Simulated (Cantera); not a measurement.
Cantera run:

```python
import numpy as np
import cantera as ct

gas_names = """
    O2 H2O
""".split()
cond_names = """
    Fe(a) FeO(s) Fe(OH)2(s) Fe(OH)3(s) Fe2O3(s) Fe3O4(s)
""".split()


# ... load() reads the species with a 1 bar reference pressure and builds the phases ...
species = {s.name: s for s in load("nasa_gas.yaml", gas_names) + load("nasa_condensed.yaml", cond_names)}
T = 1025
g = {n: (s.thermo.h(T) - T * s.thermo.s(T)) / (ct.gas_constant * T * np.log(10)) for n, s in species.items()}
valid = cond_names  # the entries whose range holds T


def stable(la, lb):
    # potentials (over RT ln 10) of the two non-metals from log10 p(O2) and log10 p(H2O) in bar
    mu = {}
    mu["O"] = (g["O2"] + la) / 2
    mu["H"] = (g["H2O"] + lb - 1 * mu["O"]) / 2
    cost = {}
    for n in valid:
        c = species[n].composition
        cost[n] = (g[n] - sum(c.get(e, 0) * m for e, m in mu.items())) / c["Fe"]
    return min(cost, key=cost.get)


results = []
for lb in [0, -1.6, -3.2, -4.8, -6.3, -7.9, -9.5, -11.1, -12.7, -14.2, -15.8, -17.4, -19]:
    row = [stable(la, lb) for la in [-12, -11.4, -10.8, -10.2, -9.6, -9, -8.5, -7.9, -7.3, -6.7, -6.1, -5.5, -4.9, -4.3, -3.7, -3.1, -2.5, -2, -1.4, -0.8, -0.2, 0.4, 1]]
    results.append(row)
    print(f"{lb:6.1f}  " + " ".join(f"{valid.index(n):x}" for n in row))
print("key: " + ", ".join(f"{i:x} {n}" for i, n in enumerate(valid)))
```

Result:

```
   0.0  5 5 5 5 4 4 4 4 4 4 4 4 4 4 4 4 4 4 4 4 4 4 4
  -1.6  5 5 5 5 4 4 4 4 4 4 4 4 4 4 4 4 4 4 4 4 4 4 4
  -3.2  5 5 5 5 4 4 4 4 4 4 4 4 4 4 4 4 4 4 4 4 4 4 4
  -4.8  5 5 5 5 4 4 4 4 4 4 4 4 4 4 4 4 4 4 4 4 4 4 4
  -6.3  5 5 5 5 4 4 4 4 4 4 4 4 4 4 4 4 4 4 4 4 4 4 4
  -7.9  5 5 5 5 4 4 4 4 4 4 4 4 4 4 4 4 4 4 4 4 4 4 4
  -9.5  5 5 5 5 4 4 4 4 4 4 4 4 4 4 4 4 4 4 4 4 4 4 4
 -11.1  5 5 5 5 4 4 4 4 4 4 4 4 4 4 4 4 4 4 4 4 4 4 4
 -12.7  5 5 5 5 4 4 4 4 4 4 4 4 4 4 4 4 4 4 4 4 4 4 4
 -14.2  5 5 5 5 4 4 4 4 4 4 4 4 4 4 4 4 4 4 4 4 4 4 4
 -15.8  5 5 5 5 4 4 4 4 4 4 4 4 4 4 4 4 4 4 4 4 4 4 4
 -17.4  5 5 5 5 4 4 4 4 4 4 4 4 4 4 4 4 4 4 4 4 4 4 4
 -19.0  5 5 5 5 4 4 4 4 4 4 4 4 4 4 4 4 4 4 4 4 4 4 4
key: 0 Fe(a), 1 FeO(s), 2 Fe(OH)2(s), 3 Fe(OH)3(s), 4 Fe2O3(s), 5 Fe3O4(s)
```

Cantera with NASA thermochemical tables; ideal gases at 1 bar, condensed phases pure. FeO: taken at fixed stoichiometry.
